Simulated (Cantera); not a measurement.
Standard-state values (1 bar) from the NASA 1993 polynomials, evaluated with Cantera. Values are per mole of reaction as written; species without (g) are pure solids or liquids, kept so even where they would boil at 1 bar.

12 H(g) + N2(g) + 2 CrO3(g) = 2 CrN + 6 H2O(g)

| T (K) | ΔH° (kJ) | ΔS° (J/K) | ΔG° (kJ) | log10 K |
|---|---|---|---|---|
| 700 | ___ | ___ | ___ | ___ |
| 800 | -3767.3 | -993.8 | -2972.2 | 194.06 |
| 900 | ___ | ___ | ___ | ___ |
| 1000 | ___ | ___ | ___ | ___ |
| 1100 | ___ | ___ | ___ | ___ |

Q: Complete the blanks.

A: 
- 700, ΔH° (kJ): -3757.2
- 700, ΔS° (J/K): -980.3
- 700, ΔG° (kJ): -3071.0
- 700, log10 K: 229.15
- 900, ΔH° (kJ): -3776.8
- 900, ΔS° (J/K): -1005.0
- 900, ΔG° (kJ): -2872.3
- 900, log10 K: 166.70
- 1000, ΔH° (kJ): -3785.8
- 1000, ΔS° (J/K): -1014.5
- 1000, ΔG° (kJ): -2771.3
- 1000, log10 K: 144.75
- 1100, ΔH° (kJ): -3794.0
- 1100, ΔS° (J/K): -1022.3
- 1100, ΔG° (kJ): -2669.4
- 1100, log10 K: 126.76
